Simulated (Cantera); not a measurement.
Cantera run:

```python
import numpy as np
import cantera as ct

gas_names = """
    C CO COS CO2 CS CS2 C2 C2O C3 C3O2 C4 C5 Fe FeC5O5 FeO O O2 O3 S SO SO2 SO3 S2 S2O S8
""".split()
cond_names = """
    C(gr) Fe(a) Fe(c) Fe(d) Fe(L) FeC5O5(L) FeO(s) FeO(L) FeS(a) FeS(b) FeS(c) FeS(L) FeSO4(s) FeS2(s)
    Fe2O3(s) Fe2S3O12(s) Fe3O4(s) S(cr1) S(cr2) S(L)
""".split()


# ... load() reads the species with a 1 bar reference pressure and builds the phases ...
atoms = {
    'FeS': {'Fe': 1, 'S': 1},
    'O2': {'O': 2},
    'CO2': {'C': 1, 'O': 2},
}
top_T = {'C(gr)': 4500, 'FeSO4(s)': 950, 'FeS2(s)': 1010, 'Fe2O3(s)': 1830, 'Fe2S3O12(s)': 1100, 'Fe3O4(s)': 1870}  # K; cautious upper limits of use, not melting points


# ... equilibrate(T, P, feed) seeds the gas with the atoms and calls Mixture.equilibrate('TP', solver="vcs", rtol=1e-11, max_steps=5000) ...
results = []
P = 1200000  # Pa
for T in [898, 973, 1048, 1123, 1198, 1273, 1348, 1423, 1498, 1573, 1648]:
    for m in [0.89, 1.2, 1.6, 2.1, 2.7, 3.6, 4.7, 6.3]:
        feed = {'FeS': 1, 'O2': 1.2, 'CO2': m}  # mol
        mix = equilibrate(T, P, feed)
        results.append((T, P, feed, dict(zip(mix.species_names, mix.species_moles))))

for T, P, feed, n in results:
    print(f"{T:7g} {feed['CO2']:10.4g}  " + (" + ".join(c for c in cond_names if n.get(c, 0) > 1e-12) or "gas only"))
```

Output:

```
    898       0.89  FeS2(s) + Fe3O4(s)
    898        1.2  FeS2(s) + Fe3O4(s)
    898        1.6  FeS2(s) + Fe3O4(s)
    898        2.1  FeS2(s) + Fe3O4(s)
    898        2.7  FeS2(s) + Fe3O4(s)
    898        3.6  FeS2(s) + Fe3O4(s)
    898        4.7  FeS2(s) + Fe3O4(s)
    898        6.3  FeS2(s) + Fe3O4(s)
    973       0.89  FeS(c) + Fe3O4(s)
    973        1.2  FeS(c) + Fe3O4(s)
    973        1.6  FeS(c) + Fe3O4(s)
    973        2.1  FeS(c) + Fe3O4(s)
    973        2.7  FeS(c) + Fe3O4(s)
    973        3.6  FeS(c) + Fe3O4(s)
    973        4.7  FeS(c) + Fe3O4(s)
    973        6.3  FeS(c) + Fe3O4(s)
   1048       0.89  FeS(c) + Fe3O4(s)
   1048        1.2  FeS(c) + Fe3O4(s)
   1048        1.6  FeS(c) + Fe3O4(s)
   1048        2.1  FeS(c) + Fe3O4(s)
   1048        2.7  FeS(c) + Fe3O4(s)
   1048        3.6  FeS(c) + Fe3O4(s)
   1048        4.7  FeS(c) + Fe3O4(s)
   1048        6.3  FeS(c) + Fe3O4(s)
   1123       0.89  FeS(c) + Fe3O4(s)
   1123        1.2  FeS(c) + Fe3O4(s)
   1123        1.6  FeS(c) + Fe3O4(s)
   1123        2.1  FeS(c) + Fe3O4(s)
   1123        2.7  FeS(c) + Fe3O4(s)
   1123        3.6  FeS(c) + Fe3O4(s)
   1123        4.7  FeS(c) + Fe3O4(s)
   1123        6.3  FeS(c) + Fe3O4(s)
   1198       0.89  FeS(c) + Fe3O4(s)
   1198        1.2  FeS(c) + Fe3O4(s)
   1198        1.6  FeS(c) + Fe3O4(s)
   1198        2.1  FeS(c) + Fe3O4(s)
   1198        2.7  FeS(c) + Fe3O4(s)
   1198        3.6  FeS(c) + Fe3O4(s)
   1198        4.7  FeS(c) + Fe3O4(s)
   1198        6.3  FeS(c) + Fe3O4(s)
   1273       0.89  FeS(c) + Fe3O4(s)
   1273        1.2  FeS(c) + Fe3O4(s)
   1273        1.6  FeS(c) + Fe3O4(s)
   1273        2.1  FeS(c) + Fe3O4(s)
   1273        2.7  FeS(c) + Fe3O4(s)
   1273        3.6  FeS(c) + Fe3O4(s)
   1273        4.7  FeS(c) + Fe3O4(s)
   1273        6.3  FeS(c) + Fe3O4(s)
   1348       0.89  FeS(c) + Fe3O4(s)
   1348        1.2  FeS(c) + Fe3O4(s)
   1348        1.6  FeS(c) + Fe3O4(s)
   1348        2.1  FeS(c) + Fe3O4(s)
   1348        2.7  FeS(c) + Fe3O4(s)
   1348        3.6  FeS(c) + Fe3O4(s)
   1348        4.7  FeS(c) + Fe3O4(s)
   1348        6.3  FeS(c) + Fe3O4(s)
   1423       0.89  FeS(c) + Fe3O4(s)
   1423        1.2  FeS(c) + Fe3O4(s)
   1423        1.6  FeS(c) + Fe3O4(s)
   1423        2.1  FeS(c) + Fe3O4(s)
   1423        2.7  FeS(c) + Fe3O4(s)
   1423        3.6  FeS(c) + Fe3O4(s)
   1423        4.7  FeS(c) + Fe3O4(s)
   1423        6.3  FeS(c) + Fe3O4(s)
   1498       0.89  FeS(L) + Fe3O4(s)
   1498        1.2  FeS(L) + Fe3O4(s)
   1498        1.6  FeS(L) + Fe3O4(s)
   1498        2.1  FeS(L) + Fe3O4(s)
   1498        2.7  FeO(s) + FeS(L)
   1498        3.6  FeO(s) + FeS(L)
   1498        4.7  FeO(s)
   1498        6.3  FeO(s)
   1573       0.89  FeO(s) + FeS(L)
   1573        1.2  FeO(s) + FeS(L)
   1573        1.6  FeO(s) + FeS(L)
   1573        2.1  FeO(s) + FeS(L)
   1573        2.7  FeO(s) + FeS(L)
   1573        3.6  FeO(s)
   1573        4.7  FeO(s)
   1573        6.3  FeO(s)
   1648       0.89  FeO(s) + FeS(L)
   1648        1.2  FeO(s) + FeS(L)
   1648        1.6  FeO(s) + FeS(L)
   1648        2.1  FeO(s)
   1648        2.7  FeO(s)
   1648        3.6  FeO(s)
   1648        4.7  FeO(s)
   1648        6.3  FeO(s)
```

Method: chemical equilibrium by Gibbs-energy minimisation in Cantera with the NASA 1993 tables (ideal gas, pure condensed phases). Metal and sulfide melt together well below either melting point, which pure phases cannot show. Mutual solubility and eutectic melting of coexisting phases are not modelled. The tables' stoichiometric FeO is somewhat more stable than real wüstite, so its field is too wide. FeO, FeS: taken at fixed stoichiometry.
